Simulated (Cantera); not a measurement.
Charge: 1 mol CHF₃, 0.031 mol CH₄, 0.52 mol H₂, at 2573 K and 16.0 Pa.

Equilibrium computed with Cantera from the NASA thermochemical tables; the gas is ideal and each condensed phase is pure. Candidate condensed phases: C, C₆H₆, C₇H₈, C₈H₁₈; 95 gas species. Equilibrium is a limit: real reactors are often held back by kinetics, nucleation or transport.

Base state: HF 0.642, F 0.291, H 0.0408, CF 0.0118, C₃ 0.00936, C 0.00276, CF₂ 0.000940, C₂ 0.000874 (mole fractions); condensed: C(graphite).

What changes in the equilibrium state with this change: H₂ from 0.52 to 1.1 mol?


| species | before | after |
|---|---|---|
| HF | 0.642 | 0.732 |
| H | 0.0408 | 0.166 |
| F | 0.291 | 0.0818 |
| CF | 0.0118 | 0.00332 |
| H₂ | 0.000226 | 0.00373 |
| C₂H₂ (acetylene) | 3.29e-6 | 5.44e-5 |
| CF₂ | 0.000940 | 7.41e-5 |
| C(graphite), mol | 0.886 | 0.896 |

What changes in the equilibrium state with this change: temperature from 2573 K to 1923 K?


| species | before | after |
|---|---|---|
| HF | 0.642 | 0.796 |
| F | 0.291 | 0.131 |
| CF₂ | 0.000940 | 0.0564 |
| CF₄ | <1e-9 | 0.0155 |
| H | 0.0408 | 1.01e-5 |
| CF | 0.0118 | 0.000408 |
| C₂ | 0.000874 | 2.01e-9 |
| C₃ | 0.00936 | 2.40e-8 |
| C(graphite), mol | 0.886 | 0.833 |
Gases not in the tables: C₂F₆ and larger saturated fluorocarbons.
